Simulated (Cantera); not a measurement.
Feed: 1 mol SiC, a varied amount of CO2, 650 mol H2, equilibrated at 9300 Pa.

Equilibrium computed with Cantera from the NASA thermochemical tables; the gas is ideal and each condensed phase is pure. Candidate condensed phases: C, C6H6, C7H8, C8H18, H2O, Si, SiC, SiO2; 123 gas species. Mutual solubility and eutectic melting of coexisting phases are not modelled. The tables hold silica as quartz up to 1696 K and as liquid above; real silica turns to tridymite and cristobalite and melts near 1996 K. The numbers say what is thermodynamically allowed, not how fast it happens.

Stable condensed phases, one row left out:

```
T in °C \ n(CO2) in mol
         0.56 0.72 0.92  1.2  1.5  1.9  2.5  3.2  4.1
   1402     A    A    A    A    A    A    B    C    C
   1327     A    A    A    A    A    A    C    C    C
   1252     A    A    A    A    A    A    C    C    C
   1177     A    A    D    D    D    D    D    C    C
   1027     D    D    D    D    D    D    D    C    C
    952     D    D    D    E    F    F    C    C    C
    877     D    D    E    F    F    C    C    C    C
    802     D    D    D    C    C    C    C    C    C
    727     D    D    D    C    C    C    C    C    C
    652     D    D    D    C    C    C    C    C    C
```

A: SiC; B: gas only; C: SiO2; D: SiC + SiO2; E: C + SiC + SiO2; F: C + SiO2.

**Question.** Give the row for 1102 °C.

**Answer.** 0.56: SiC + SiO2; 0.72: SiC + SiO2; 0.92: SiC + SiO2; 1.2: SiC + SiO2; 1.5: SiC + SiO2; 1.9: SiC + SiO2; 2.5: SiC + SiO2; 3.2: SiO2; 4.1: SiO2.
